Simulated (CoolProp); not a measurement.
1000 sccm (0 °C, 1 atm) of nitrogen bubbles through liquid acetone at 279.4 K and leaves saturated at a total pressure of 0.0315 MPa (ideal gas phase). Each further row changes one setting.

The numbers come from the reference Helmholtz-energy equation of state, Lemmon 2006 in CoolProp. It is a short technical equation, of lower accuracy than the large ones.

```csv
case,vapour pressure (kPa),mole fraction of vapour,delivery (mg/min),delivery (sccm),change of delivery for a bath 1 K warmer (%)
as stated,12.8,0.408,1780,688,___
bath temperature 284.4 K,16.4,0.521,___,1090,11
total pressure 0.063 MPa,12.8,___,___,___,___
```

Task: What belongs in the gaps?

Result: 
- as stated, change of delivery for a bath 1 K warmer (%): 9.0
- bath temperature 284.4 K, delivery (mg/min): 2820
- total pressure 0.063 MPa, mole fraction of vapour: 0.204
- total pressure 0.063 MPa, delivery (mg/min): 663
- total pressure 0.063 MPa, delivery (sccm): 256
- total pressure 0.063 MPa, change of delivery for a bath 1 K warmer (%): 6.5
